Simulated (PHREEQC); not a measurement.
Part of a PHREEQC output (ion-association model, phreeqc.dat) (species under 1e-09 mol/kgw left out):

```
Initial solution 1.

-----------------------------Solution composition------------------------------

	Elements           Molality       Moles

	Cl                1.059e-01   1.059e-01
	Cu(2)             5.280e-02   5.280e-02
	Na                2.800e-04   2.800e-04
	S(6)              6.900e-02   6.900e-02

----------------------------Description of solution----------------------------

                                       pH  =   1.123      Charge balance
                                       pe  =   4.000
    Specific Conductance (µS/cm,  25°C)  = 37710
                        Density (g/cm³)  =   1.00784
                               Volume (L)  =   1.00600
                        Activity of water  =   0.995
                 Ionic strength (mol/kgw)  =   2.315e-01
                       Mass of water (kg)  =   1.000e+00
                 Total alkalinity (eq/kg)  =  -1.380e-01
                       Temperature (°C)  =  25.00
                  Electrical balance (eq)  =   5.606e-10
 Percent error, 100*(Cat-|An|)/(Cat+|An|)  =   0.00
                               Iterations  =  10
                                  Total H  = 1.111504e+02
                                  Total O  = 5.578222e+01

----------------------------Distribution of species----------------------------

                                               Log       Log       Log    mole V
   Species          Molality    Activity  Molality  Activity     Gamma  cm³/mol

   H+              9.503e-02   7.526e-02    -1.022    -1.123    -0.101      0.00
   H2O             5.551e+01   9.947e-01     1.744    -0.002     0.000     18.07
Cl            1.059e-01
   Cl-             1.023e-01   7.212e-02    -0.990    -1.142    -0.152     18.49
   CuCl+           3.359e-03   2.376e-03    -2.474    -2.624    -0.150      1.19
   CuCl2           8.725e-05   9.202e-05    -4.059    -4.036     0.023     31.02
   CuCl3-          3.329e-08   2.355e-08    -7.478    -7.628    -0.150     (0)
Cu(2)         5.280e-02
   Cu+2            3.904e-02   1.224e-02    -1.408    -1.912    -0.504    -25.71
   CuSO4           1.031e-02   1.087e-02    -1.987    -1.964     0.023     13.09
   CuCl+           3.359e-03   2.376e-03    -2.474    -2.624    -0.150      1.19
   CuCl2           8.725e-05   9.202e-05    -4.059    -4.036     0.023     31.02
   CuCl3-          3.329e-08   2.355e-08    -7.478    -7.628    -0.150     (0)
   CuOH+           2.287e-09   1.618e-09    -8.641    -8.791    -0.150     (0)
Na            2.800e-04
   Na+             2.740e-04   2.030e-04    -3.562    -3.692    -0.130     -0.89
   NaSO4-          6.006e-06   4.428e-06    -5.221    -5.354    -0.132     17.88
S(6)          6.900e-02
   HSO4-           4.297e-02   3.184e-02    -1.367    -1.497    -0.130     40.68
   SO4-2           1.571e-02   4.351e-03    -1.804    -2.361    -0.558     16.21
   CuSO4           1.031e-02   1.087e-02    -1.987    -1.964     0.023     13.09
   NaSO4-          6.006e-06   4.428e-06    -5.221    -5.354    -0.132     17.88

------------------------------Saturation indices-------------------------------

  Phase               SI** log IAP   log K(298 K,   1 atm)

  H2(g)           -10.30    -13.40   -3.10  H2
  H2O(g)           -1.51     -0.00    1.50  H2O
  Halite           -6.40     -4.83    1.57  NaCl
  O2(g)           -62.70    -65.59   -2.89  O2

**For a gas, SI = log10(fugacity). Fugacity = pressure * phi / 1 atm.
  For ideal gases, phi = 1.
```

**Question.** What share of the S does its main species hold, and what mean charge does dissolved S carry?

**Answer.** HSO4- holds 62 % of the S; over all its species the charge per S is -1.08.

This is a speciation only: nothing precipitates in the calculation. Rows of some solids may be left out of the saturation table. The pe isn't typed and stays at its default of 4, so the indices of metals, sulfur and redox gases mean little.
